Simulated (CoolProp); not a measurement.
A single-stage vapour-compression cycle with the fluid: evaporating at 207.15 K (dew point), condensing at 273.15 K (bubble point), superheat 8 K, subcooling 2 K, compressor efficiency 0.9, no pressure losses. The same conditions are run with several fluids, on thermodynamics alone (safety and materials aside).

Computed with CoolProp (reference Helmholtz-energy equation of state of each fluid (R1234yf: Lemmon 2022; CHF3 (R23): Penoncello 2003; R13: Platzer 1990; R152A: Outcalt 1996; hydrogen sulfide: Lemmon 2006; nitrous oxide: Lemmon 2006)). The equations of Platzer and Polt are older, rougher fits.

| fluid | cooling COP | pressure ratio | discharge temperature (K) | refrigerating effect (kJ/kg) | volumetric capacity (kJ/m³) |
|---|---|---|---|---|---|
| R1234yf | 2.10 | 21.8 | 296.5 | 127 | ? |
| CHF3 (R23) | 1.83 | 10.6 | 341.7 | 140 | 1380 |
| R13 | 1.80 | 9.14 | 309.7 | 80.0 | 1070 |
| R152A | 2.20 | 26.1 | 344.3 | 268 | 101 |
| hydrogen sulfide | 2.05 | 13.7 | ? | 432 | ? |
| nitrous oxide | 1.87 | 9.49 | 373.5 | 233 | 1990 |

**Question.** What belongs in the gaps?

**Answer.** 
- R1234yf, volumetric capacity (kJ/m³): 119
- hydrogen sulfide, discharge temperature (K): 428.3
- hydrogen sulfide, volumetric capacity (kJ/m³): 628
